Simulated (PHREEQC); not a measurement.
0.61 mol of Quartz (SiO2) reacts with 1 kg of water holding 0.0001 mol/kgw CO2 at 80 °C by the database's rate law, with 1.4 m² per mol, salt factor 1. Oxygen is held at 0.21 atm. No CO2 enters from the air. Precipitation was switched off in this run.

Equilibrium calculation in PHREEQC: ion-association model, phreeqc.dat.

Q: Predict dissolved Si (mol/kgw) at time (s) = 5620000, 1.31e7, 1.88e7, 2.06e7, 2.62e7.

A: 
```json
[
 {"time (s)": "5620000", "dissolved Si (mol/kgw)": "2.71e-5"},
 {"time (s)": "1.31e7", "dissolved Si (mol/kgw)": "6.09e-5"},
 {"time (s)": "1.88e7", "dissolved Si (mol/kgw)": "8.48e-5"},
 {"time (s)": "2.06e7", "dissolved Si (mol/kgw)": "9.24e-5"},
 {"time (s)": "2.62e7", "dissolved Si (mol/kgw)": "0.000115"}
]
```

Species that the database lacks are ignored. Away from 25 °C the constants follow the database's enthalpies or fits; those with neither stay at their 25 °C values.
